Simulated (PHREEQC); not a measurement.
0.2 mol of Quartz (SiO2) is brought to equilibrium with 1 kg of water, at 25 °C under several pressures of CO2. O2 is buffered at 0.21 atm. Solids allowed: Quartz. Others were left out.

Computed with PHREEQC (ion-association model, phreeqc.dat).

| log pCO2 (atm) | pH | dissolved Si (mol/kgw) | CO2 (mol/kgw) |
|---|---|---|---|
| -5 | 6.38 | 0.000105 | 3.40e-7 |
| -4.5 | 6.15 | 0.000105 | 1.08e-6 |
| -4 | 5.91 | 0.000105 | 3.40e-6 |
| -3.5 | 5.66 | 0.000105 | 1.08e-5 |
| -3 | 5.41 | 0.000105 | 3.40e-5 |
| -2.5 | 5.16 | 0.000105 | 0.000108 |
| -2 | 4.91 | 0.000105 | 0.000340 |
| -1.5 | 4.66 | 0.000105 | 0.00108 |
| -1 | 4.41 | 0.000105 | 0.00340 |
| -0.5 | 4.16 | 0.000105 | 0.0107 |
| 0 | 3.91 | 0.000104 | 0.0338 |
